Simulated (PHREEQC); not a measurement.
1.3 g of hydrous ferric oxide (600 m²/g; 0.2 weak and 0.005 strong sites per Fe, Dzombak-Morel constants, diffuse double layer) in 1 kg of water with 0.001 mol/kgw of an inert sodium salt and 3e-06 mol NaAsO2, at 25 °C; the pH is set by adding NaOH or the inert anion's acid. No oxygen is let in. The system is closed to CO2. Nothing may precipitate in this run.

Model: ion-association model, wateq4f.dat, run in PHREEQC.

Q: Predict surface charge σ (C/m²), surface potential ψ (mV) at pH = 6.67, 7.33, 8, 10.67.

A: 
```tsv
pH	surface charge σ (C/m²)	surface potential ψ (mV)
6.67	0.009	82
7.33	0.004	45
8	0.000	6
10.67	-0.036	-141
```

Species that the database lacks are ignored.
